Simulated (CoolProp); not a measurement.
A single-stage vapour-compression cycle with the fluid: evaporating at 311.15 K (dew point), condensing at 343.15 K (bubble point), superheat 0 K, subcooling 5 K, compressor efficiency 0.75, no pressure losses. The same conditions are run with several fluids, on thermodynamics alone (safety and materials aside).

Computed with CoolProp (reference Helmholtz-energy equation of state of each fluid (R236EA: Rui 2013; dimethyl carbonate: Zhou 2011; R113: Marx 1992; n-perfluorohexane: Gao 2022; isopentane: Lemmon 2006; R11: Jacobsen 1992)).

Q: Rank R236EA, dimethyl carbonate, R113, n-perfluorohexane, isopentane, R11 by cooling COP, highest first.

A: dimethyl carbonate (6.87), R11 (6.74), R113 (6.65), isopentane (6.52), R236EA (6.25), n-perfluorohexane (5.98)

```
fluid               pressure ratio  discharge temperature (K)  refrigerating effect (kJ/kg)  volumetric capacity (kJ/m³)
------------------  --------------  -------------------------  ----------------------------  ---------------------------
R236EA                        2.47                      343.1                           113                         2330
dimethyl carbonate            3.73                      353.3                           360                          173
R113                          2.76                      343.1                           122                          665
n-perfluorohexane             3.05                      343.1                          60.3                          413
isopentane                    2.51                      343.2                           270                         1130
R11                           2.49                      353.0                           151                         1390
```

The compression ends wet for: R236EA; R113; n-perfluorohexane; isopentane.
